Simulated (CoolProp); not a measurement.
A simple Rankine cycle with CF3OCH3 (HFE-143m): condensing at 316.15 K, boiler at 2.35 MPa, turbine inlet 361 K, turbine efficiency 0.9, pump efficiency 0.7, no recuperator. Each further row changes one setting.

Model: reference Helmholtz-energy equation of state, Akasaka 2012, in CoolProp.

```
case                             thermal efficiency (%)  net work (kJ/kg)  heat in (kJ/kg)  turbine exit temperature (K)  volume ratio over the turbine
-------------------------------  ----------------------  ----------------  ---------------  ----------------------------  -----------------------------
as stated                                           8.1              14.7              182                         321.3                           2.84
turbine inlet 381 K                                 8.3               ___              212                         344.9                           2.67
condensing temperature 308.15 K                     ___               ___              194                         313.8                           3.55
boiler pressure 1.65 MPa                            5.4              10.9              200                         339.8                           1.81
turbine efficiency 0.8                              ___              12.8              182                         322.9                           2.87
```

### Question
Fill in the missing entries.

### Answer

- turbine inlet 381 K, net work (kJ/kg): 17.6
- condensing temperature 308.15 K, thermal efficiency (%): 9.6
- condensing temperature 308.15 K, net work (kJ/kg): 18.6
- turbine efficiency 0.8, thermal efficiency (%): 7.1
